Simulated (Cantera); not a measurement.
A closed system holds: 1 mol SiC, 0.011 mol CO2, 900 mol H2.

These are equilibrium values from Cantera (NASA tables, ideal gas, pure condensed phases), not measurements of a reactor. Candidate condensed phases: C, C6H6, C7H8, C8H18, H2O, Si, SiC, SiO2; 123 gas species. Mutual solubility and eutectic melting of coexisting phases are not modelled. Kinetics and transport are ignored.

Stable condensed phases, one row left out:

```
T in K \ P in Pa
            0.10     1.5      22     320    4600   68000 1000000
   2098        A       A       A       A       B       B       C
   2048        A       A       A       A       B       B       C
   1998        D       A       A       B       B       B       C
   1948        D       D       A       B       B       B       C
   1898        D       D       D       B       B       B       C
   1848        D       D       E       B       B       B       C
   1798        D       D       B       B       B       B       C
   1748        D       D       B       B       B       B       C
   1698        D       E       B       B       B       B       C
   1648        D       E       B       B       B       B       C
   1598        E       E       B       B       B       B       C
   1498        E       B       B       B       B       B       C
```

A: gas only; B: SiC; C: Si + SiC; D: C; E: C + SiC.

Give the row for 1548 K.

0.10: C + SiC; 1.5: SiC; 22: SiC; 320: SiC; 4600: SiC; 68000: SiC; 1000000: Si + SiC.
